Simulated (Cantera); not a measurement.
Feed: 1 mol C2F6, 0.015 mol CH4, held at 2000 °C and 8.25 Torr.

Equilibrium computed with Cantera from the NASA thermochemical tables; the gas is ideal and each condensed phase is pure. Candidate condensed phases: C, C6H6, C7H8, C8H18; 95 gas species. The feed counts by its element totals alone. The tables' values for C2F4 are old estimates; treat these amounts as uncertain. Gases not in the tables: C2F6 and larger saturated fluorocarbons. The numbers say what is thermodynamically allowed, not how fast it happens.

Base state: CF2 0.418, CF4 0.294, F 0.242, HF 0.0234, CF3 0.0181, CF 0.00365, C2F2 1.55e-5, C2F4 1.30e-5 (mole fractions); condensed: C(graphite).

**Question.** What changes in the equilibrium state with this change: temperature from 2000 °C to 1602 °C?

**Answer.** 
```json
[
 {"species": "CF4", "before": "0.294", "after": "0.916"},
 {"species": "HF", "before": "0.0234", "after": "0.0379"},
 {"species": "CF2", "before": "0.418", "after": "0.0337"},
 {"species": "F", "before": "0.242", "after": "0.00913"},
 {"species": "CF3", "before": "0.0181", "after": "0.00340"},
 {"species": "CF", "before": "0.00365", "after": "2.19e-5"},
 {"species": "C2F2", "before": "1.55e-5", "after": "1.17e-7"},
 {"species": "C2F4", "before": "1.30e-5", "after": "1.81e-6"},
 {"species": "C(graphite), mol", "before": "0.130", "after": "0.506"}
]
```

**Question.** What changes in the equilibrium state with this change: C2F6 replaced by c-C4F8?

**Answer.** 
| species | before | after |
|---|---|---|
| CF2 | 0.418 | 0.420 |
| CF4 | 0.294 | 0.297 |
| F | 0.242 | 0.243 |
| HF | 0.0234 | 0.0176 |
| CF3 | 0.0181 | 0.0182 |
| C2F4 | 1.30e-5 | 1.31e-5 |
| C2F2 | 1.55e-5 | 1.56e-5 |
| CF | 0.00365 | 0.00366 |
| C(graphite), mol | 0.130 | 1.50 |
